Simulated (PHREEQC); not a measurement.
PHREEQC input (ion-association model, wateq4f.dat):

```
SOLUTION 1
  temp 90
  units mmol/kgw
  pH 7 charge
  Cl 25
  S(6) 26.5
  Cu(2) 5.5
  Na 42
END
```

Output (species under 1e-08 mol/kgw left out):

```
Initial solution 1.

-----------------------------Solution composition------------------------------

	Elements           Molality       Moles

	Cl                2.500e-02   2.500e-02
	Cu(2)             5.500e-03   5.500e-03
	Na                4.200e-02   4.200e-02
	S(6)              2.650e-02   2.650e-02

----------------------------Description of solution----------------------------

                                       pH  =   2.130      Charge balance
                                       pe  =   4.000
                        Activity of water  =   0.998
                 Ionic strength (mol/kgw)  =   6.929e-02
                       Mass of water (kg)  =   1.000e+00
                 Total alkalinity (eq/kg)  =  -2.500e-02
                       Temperature (°C)  =  90.00
                  Electrical balance (eq)  =  -2.512e-13
 Percent error, 100*(Cat-|An|)/(Cat+|An|)  =  -0.00
                               Iterations  =   8
                                  Total H  = 1.110374e+02
                                  Total O  = 5.561222e+01

----------------------------Distribution of species----------------------------

                                               Log       Log       Log    mole V
   Species          Molality    Activity  Molality  Activity     Gamma  cm³/mol

   H+              9.012e-03   7.405e-03    -2.045    -2.130    -0.085      0.00
   H2O             5.551e+01   9.982e-01     1.744    -0.001     0.000     18.66
Cl            2.500e-02
   Cl-             2.386e-02   1.826e-02    -1.622    -1.739    -0.116     (0)
   CuCl+           1.110e-03   8.548e-04    -2.955    -3.068    -0.113     (0)
   CuCl2           1.469e-05   1.492e-05    -4.833    -4.826     0.007     (0)
Cu(2)         5.500e-03
   Cu+2            3.209e-03   1.275e-03    -2.494    -2.894    -0.401     (0)
   CuSO4           1.167e-03   1.185e-03    -2.933    -2.926     0.007     (0)
   CuCl+           1.110e-03   8.548e-04    -2.955    -3.068    -0.113     (0)
   CuCl2           1.469e-05   1.492e-05    -4.833    -4.826     0.007     (0)
Na            4.200e-02
   Na+             4.110e-02   3.203e-02    -1.386    -1.494    -0.108     (0)
   NaSO4-          9.008e-04   7.092e-04    -3.045    -3.149    -0.104     (0)
S(6)          2.650e-02
   HSO4-           1.599e-02   1.242e-02    -1.796    -1.906    -0.110     (0)
   SO4-2           8.445e-03   3.149e-03    -2.073    -2.502    -0.428     (0)
   CuSO4           1.167e-03   1.185e-03    -2.933    -2.926     0.007     (0)
   NaSO4-          9.008e-04   7.092e-04    -3.045    -3.149    -0.104     (0)

------------------------------Saturation indices-------------------------------

  Phase               SI** log IAP   log K(363 K,   1 atm)

  Antlerite       -10.96     -2.67    8.29  Cu3(OH)4SO4
  Atacamite        -6.03     -1.14    4.89  Cu2(OH)3Cl
  Brochantite     -16.64     -1.30   15.34  Cu4(OH)6SO4
  Chalcanthite     -2.95     -5.40   -2.45  CuSO4:5H2O
  Cu(OH)2          -5.27      1.36    6.64  Cu(OH)2
  CuOCuSO4        -10.89     -4.03    6.86  CuO:CuSO4
  CuSO4            -6.03     -5.40    0.63  CuSO4
  H2(g)           -12.26    -15.64   -3.38  H2
  H2O(g)           -0.13     -0.00    0.13  H2O
  Halite           -4.94     -3.23    1.70  NaCl
  Langite         -12.90     -1.30   11.59  Cu4(OH)6SO4:H2O
  Melanothallite   -8.49     -6.37    2.11  CuCl2
  Mirabilite       -6.88     -5.50    1.38  Na2SO4:10H2O
  O2(g)           -40.76    -43.88   -3.11  O2
  Tenorite         -4.25      1.37    5.62  CuO
  Thenardite       -5.24     -5.49   -0.25  Na2SO4

**For a gas, SI = log10(fugacity). Fugacity = pressure * phi / 1 atm.
  For ideal gases, phi = 1.
```

This is a speciation only: nothing precipitates in the calculation. Complexes and solids missing from the database can't appear. At this temperature some constants are extrapolated from 25 °C, and those without enthalpy data are left unchanged. Rows of some solids may be left out of the saturation table. The pe isn't typed and stays at its default of 4, so the indices of metals, sulfur and redox gases mean little. Solids whose constants lack an enthalpy keep their 25 °C log K in the table.
